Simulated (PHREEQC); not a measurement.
Copper plating or etch bath: an equilibrium model

Solution (13 °C): 0.021 mol/kgw CuSO4, 0.00071 mol/kgw HCl and 0.0043 mol/kgw KCl. Closed to the air; pH follows from the charge balance.

All values are PHREEQC results (ion-association model, wateq4f.dat), not measurements.

Question: Give the saturation index SI = log(IAP/K) of Cu(OH)2 (Cu(OH)2), Tenorite (CuO), before anything precipitates. Which could form?

Answer: Cu(OH)2 -4.52; Tenorite -3.50. All of them are undersaturated. (pH 3.39.)

Constants without temperature data keep their 25 °C values here.
